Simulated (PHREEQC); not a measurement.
Part of a PHREEQC output (ion-association model, wateq4f.dat) (species under 1e-09 mol/kgw left out):

```
Initial solution 1.

-----------------------------Solution composition------------------------------

	Elements           Molality       Moles

	F                 1.300e-02   1.300e-02
	K                 5.700e-04   5.700e-04
	N(-3)             1.300e-02   1.300e-02
	P                 1.900e-04   1.900e-04

----------------------------Description of solution----------------------------

                                       pH  =   7.561      Charge balance
                                       pe  =   4.000
                        Activity of water  =   1.000
                 Ionic strength (mol/kgw)  =   1.348e-02
                       Mass of water (kg)  =   1.000e+00
                 Total alkalinity (eq/kg)  =   3.800e-04
                       Temperature (°C)  =  25.00
                  Electrical balance (eq)  =  -5.423e-15
 Percent error, 100*(Cat-|An|)/(Cat+|An|)  =  -0.00
                               Iterations  =   6
                                  Total H  = 1.110644e+02
                                  Total O  = 5.550698e+01

----------------------------Distribution of species----------------------------

                                               Log       Log       Log    mole V
   Species          Molality    Activity  Molality  Activity     Gamma  cm³/mol

   OH-             4.107e-07   3.642e-07    -6.386    -6.439    -0.052     (0)
   H+              3.041e-08   2.748e-08    -7.517    -7.561    -0.044      0.00
   H2O             5.551e+01   9.995e-01     1.744    -0.000     0.000     18.07
F             1.300e-02
   F-              1.300e-02   1.153e-02    -1.886    -1.938    -0.052     (0)
   HF              4.735e-07   4.749e-07    -6.325    -6.323     0.001     (0)
   HF2-            2.369e-08   2.100e-08    -7.625    -7.678    -0.052     (0)
K             5.700e-04
   K+              5.699e-04   5.055e-04    -3.244    -3.296    -0.052     (0)
   KHPO4-          1.009e-07   9.015e-08    -6.996    -7.045    -0.049     (0)
N(-3)         1.300e-02
   NH4+            1.276e-02   1.135e-02    -1.894    -1.945    -0.051     (0)
   NH3             2.354e-04   2.354e-04    -3.628    -3.628     0.000     (0)
P             1.900e-04
   HPO4-2          1.446e-04   9.145e-05    -3.840    -4.039    -0.199     (0)
   H2PO4-          4.531e-05   4.047e-05    -4.344    -4.393    -0.049     (0)
   KHPO4-          1.009e-07   9.015e-08    -6.996    -7.045    -0.049     (0)
   PO4-3           4.206e-09   1.501e-09    -8.376    -8.824    -0.448     (0)

------------------------------Saturation indices-------------------------------

  Phase               SI** log IAP   log K(298 K,   1 atm)

  H2(g)           -23.12    -26.27   -3.15  H2
  H2O(g)           -1.51     -0.00    1.51  H2O
  NH3(g)           -5.40     -3.63    1.77  NH3
  O2(g)           -36.94    -39.84   -2.89  O2

**For a gas, SI = log10(fugacity). Fugacity = pressure * phi / 1 atm.
  For ideal gases, phi = 1.
```

### Question
What share of the N does its main species hold, and what mean charge does dissolved N carry?

### Answer
NH4+ holds 98 % of the N; over all its species the charge per N is 0.98.

No solid was allowed to form. H3PO4, which wateq4f.dat lacks, is added to it with the constant of phreeqc.dat. Rows of some solids may be left out of the saturation table. The pe isn't typed and stays at its default of 4, so the indices of metals, sulfur and redox gases mean little.
